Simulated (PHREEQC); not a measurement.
PHREEQC input (Pitzer model, pitzer.dat):

```
SOLUTION 1
  temp 25
  units mol/kgw
  pH 7 charge
  Cl 2.04
  Sr 0.83
  Mg 0.19
END
```

Output (species under 1e-08 mol/kgw left out):

```
Initial solution 1.

-----------------------------Solution composition------------------------------

	Elements           Molality       Moles

	Cl                2.040e+00   2.040e+00
	Mg                1.900e-01   1.900e-01
	Sr                8.300e-01   8.300e-01

----------------------------Description of solution----------------------------

                                       pH  =   6.294      Charge balance
                                       pe  =   4.000
    Specific Conductance (µS/cm,  25°C)  = 95822
                        Density (g/cm³)  =   1.11928
                               Volume (L)  =   1.02715
                        Activity of water  =   0.945
                 Ionic strength (mol/kgw)  =   3.060e+00
                       Mass of water (kg)  =   1.000e+00
                 Total alkalinity (eq/kg)  =  -6.094e-17
                       Temperature (°C)  =  25.00
                  Electrical balance (eq)  =   2.598e-14
 Percent error, 100*(Cat-|An|)/(Cat+|An|)  =   0.00
                               Iterations  =   9
                         Gamma iterations  =   4
                      Osmotic coefficient  =   1.03203
                         Density of water  =   0.99704
                                  Total H  = 1.110124e+02
                                  Total O  = 5.550622e+01

----------------------------Distribution of species----------------------------

                                                    MacInnes  MacInnes
                                MacInnes       Log       Log       Log    mole V
   Species          Molality    Activity  Molality  Activity     Gamma  cm³/mol

   H+              3.994e-07   5.083e-07    -6.399    -6.294     0.105      0.00
   OH-             1.200e-07   1.881e-08    -6.921    -7.726    -0.805      0.85
   H2O             5.551e+01   9.447e-01     1.744    -0.025     0.000     18.07
Cl            2.040e+00
   Cl-             2.040e+00   1.163e+00     0.310     0.066    -0.244     19.56
Mg            1.900e-01
   Mg+2            1.900e-01   8.485e-02    -0.721    -1.071    -0.350    -19.10
   MgOH+           2.794e-07   2.448e-07    -6.554    -6.611    -0.057     (0)
Sr            8.300e-01
   Sr+2            8.300e-01   2.804e-01    -0.081    -0.552    -0.471    -14.57

------------------------------Saturation indices-------------------------------

  Phase               SI** log IAP   log K(298 K,   1 atm)

  Bischofite       -5.68     -1.09    4.59  MgCl2:6H2O
  Brucite          -5.64    -16.52  -10.88  Mg(OH)2
  H2O(g)           -1.53     -0.02    1.50  H2O
  MgCl2_2H2O      -15.55     -0.99   14.56  MgCl2:2H2O
  MgCl2_4H2O       -8.02     -1.04    6.98  MgCl2:4H2O

**For a gas, SI = log10(fugacity). Fugacity = pressure * phi / 1 atm.
  For ideal gases, phi = 1.
```

This is a speciation only: nothing precipitates in the calculation. Complexes and solids missing from the database can't appear. Rows of some solids may be left out of the saturation table. The pe isn't typed and stays at its default of 4, so the indices of metals, sulfur and redox gases mean little.
